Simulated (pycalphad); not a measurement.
# Phase fractions of Al-6.45Si-0.38C (at.%)

Source of the numbers: pycalphad with the COST 507 light-alloy database (1999); pressure 1 atm. The database dates from 1999; later assessments differ in places, in temperatures and in the compounds included. Phase fractions are per mole of atoms.

```csv
T (°C),LIQUID,AL4C3,AL8SIC7,FCC_A1,DIAMOND_A4,AL4SIC4
1577,1.000,-,-,-,-,-
1527,0.998,0.002,-,-,-,-
1477,0.996,0.004,-,-,-,-
1427,0.994,0.006,-,-,-,-
1377,0.993,0.007,-,-,-,-
1327,0.992,0.008,-,-,-,-
1277,0.992,0.008,-,-,-,-
1227,0.991,0.009,-,-,-,-
1177,0.991,0.009,-,-,-,-
1127,0.991,0.009,-,-,-,-
1077,0.991,-,0.009,-,-,-
1027,0.991,-,0.009,-,-,-
977,0.991,-,0.009,-,-,-
927,0.991,-,0.009,-,-,-
877,0.991,-,0.009,-,-,-
827,0.991,-,0.009,-,-,-
777,0.991,-,0.009,-,-,-
727,0.991,-,0.009,-,-,-
677,0.991,-,0.009,-,-,-
627,0.991,-,0.009,-,-,-
577,-,-,-,0.942,0.050,0.009
527,-,-,-,0.937,0.054,0.009
477,-,-,-,0.934,0.058,0.009
427,-,-,-,0.931,0.060,0.009
377,-,-,0.009,0.929,0.062,-
327,-,-,0.009,0.928,0.063,-
277,-,-,0.009,0.928,0.064,-
227,-,-,0.009,0.927,0.064,-
```

Database names, with the compositions (at.%) that they take in these runs: AL4C3: Al 57 C 43; AL8SIC7: Al 50 C 44 Si 6; AL4SIC4: Al 44 C 44 Si 11. FCC_A1 is fcc; DIAMOND_A4 is diamond (Si).
